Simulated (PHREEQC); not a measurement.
Dissolve 0.0096 mol/kgw K2CO3, 0.0044 mol/kgw MgSO4 and 0.0046 mol/kgw NaCl at 25 °C. Closed to the air; pH follows from the charge balance.

The numbers come from PHREEQC with the Pitzer model, pitzer.dat.

This is a speciation only: nothing precipitates in the calculation.

Task: Estimate the pH, ionic strength, osmotic coefficient.

Result: pH 10.88; ionic strength 0.0410 mol/kgw; osmotic coefficient 0.895.

Task: In which forms is Mg present?

Result: MgCO3 50 %, Mg+2 48 %, MgOH+ 2.8 % of the Mg.

Examples of supersaturated solids here: Brucite, Magnesite (slow to form). Others may be too.
